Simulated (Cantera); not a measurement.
An adiabatic, constant-volume homogeneous reactor starts with CH3OH : O2 : N2 : H2O = 1 : 2.31 : 17.3 : 1.7 (molar parts), equivalence ratio 0.65, at 1700 K and 1.00 bar. Integrator tolerance rtol = 1e-08.

Cantera simulation using GRI-Mech 3.0 (53 species, 325 reactions); the numbers are that mechanism's predictions, not measurements. GRI-Mech 3.0 was tuned for natural gas; its chemistry of methanol as a main component is partial and can be far from experiment.

Q: What does this change do: initial temperature 1700 to 1125 K?

A: 
| quantity | before | after |
|---|---|---|
| time of steepest temperature rise | 47.8 µs | 39.0 ms |
| temperature at 1.00 s | 2477 K | 2090 K |
| equilibrium temperature | 2477 K | 2088 K |
| x(CH3OH) at 1.00 s | <1e-12 (gas-phase equilibrium <1e-12) | <1e-12 (gas-phase equilibrium <1e-12) |
| x(O2) at 1.00 s | 0.0326 (gas-phase equilibrium 0.0326) | 0.0338 (gas-phase equilibrium 0.0334) |
| x(H2O) at 1.00 s | 0.152 (gas-phase equilibrium 0.152) | 0.161 (gas-phase equilibrium 0.161) |
| x(H2O2) at 1.00 s | 2.25e-7 (gas-phase equilibrium 2.25e-7) | 1.01e-7 (gas-phase equilibrium 9.94e-8) |
| x(CH2O) at 1.00 s | 1.24e-11 (gas-phase equilibrium 1.24e-11) | <1e-12 (gas-phase equilibrium <1e-12) |
| x(H) at 1.00 s | 0.00113 (gas-phase equilibrium 0.00113) | 4.02e-5 (gas-phase equilibrium 3.96e-5) |

Q: What does this change do: pressure from 1.00 bar to 0.320 bar?

A: 
| quantity | before | after |
|---|---|---|
| time of steepest temperature rise | 47.8 µs | 0.140 ms |
| temperature at 1.00 s | 2477 K | 2432 K |
| equilibrium temperature | 2477 K | 2432 K |
| x(CH3OH) at 1.00 s | <1e-12 (gas-phase equilibrium <1e-12) | <1e-12 (gas-phase equilibrium <1e-12) |
| x(O2) at 1.00 s | 0.0326 (gas-phase equilibrium 0.0326) | 0.0337 (gas-phase equilibrium 0.0337) |
| x(H2O) at 1.00 s | 0.152 (gas-phase equilibrium 0.152) | 0.149 (gas-phase equilibrium 0.149) |
| x(H2O2) at 1.00 s | 2.25e-7 (gas-phase equilibrium 2.25e-7) | 1.14e-7 (gas-phase equilibrium 1.14e-7) |
| x(CH2O) at 1.00 s | 1.24e-11 (gas-phase equilibrium 1.24e-11) | 6.96e-12 (gas-phase equilibrium 6.96e-12) |
| x(H) at 1.00 s | 0.00113 (gas-phase equilibrium 0.00113) | 0.00192 (gas-phase equilibrium 0.00192) |
